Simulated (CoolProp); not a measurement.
A single-stage vapour-compression cycle with 1-butene: evaporating at 288.15 K (dew point), condensing at 308.15 K (bubble point), superheat 2 K, subcooling 5 K, compressor efficiency 0.65, no pressure losses. Each further row changes one setting.

Values from CoolProp's reference Helmholtz-energy equation of state, Lemmon 2005. It is a short technical equation, of lower accuracy than the large ones.

| case | cooling COP | pressure ratio | discharge temperature (K) | refrigerating effect (kJ/kg) | volumetric capacity (kJ/m³) |
|---|---|---|---|---|---|
| as stated | 8.93 | 1.84 | 317.9 | 340 | 1840 |
| evaporating temperature 293.15 K | 12.3 | 1.56 | 315.7 | 346 | 2180 |
| condensing temperature 303.15 K | 12.1 | ___ | 311.3 | 351 | 1900 |
| subcooling 10 K | 9.23 | 1.84 | 317.9 | 351 | 1900 |
| superheat 12 K | ___ | 1.84 | 328.1 | 356 | ___ |
| compressor efficiency 0.55 | ___ | 1.84 | 321.9 | 340 | 1840 |

Question: Complete the blanks.

Answer: 
- condensing temperature 303.15 K, pressure ratio: 1.59
- superheat 12 K, cooling COP: 8.95
- superheat 12 K, volumetric capacity (kJ/m³): 1850
- compressor efficiency 0.55, cooling COP: 7.55
